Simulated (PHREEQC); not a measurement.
Metal-bearing waste water: speciation

Make-up at 55 °C: 0.0057 mol CdCl2, 0.033 mol CuCl2 and 0.011 mol NaHCO3 per kg of water. Closed to the air; pH follows from the charge balance.

The numbers come from PHREEQC with the ion-association model, wateq4f.dat.

Q: Give the saturation index SI = log(IAP/K) of Halite (NaCl), Cu(OH)2 (Cu(OH)2), Tenorite (CuO), before anything precipitates. Which could form?

A: Halite -5.00; Cu(OH)2 +0.78; Tenorite +1.80. Supersaturated: Cu(OH)2, Tenorite. (pH 5.27.)

Constants without temperature data keep their 25 °C values here.
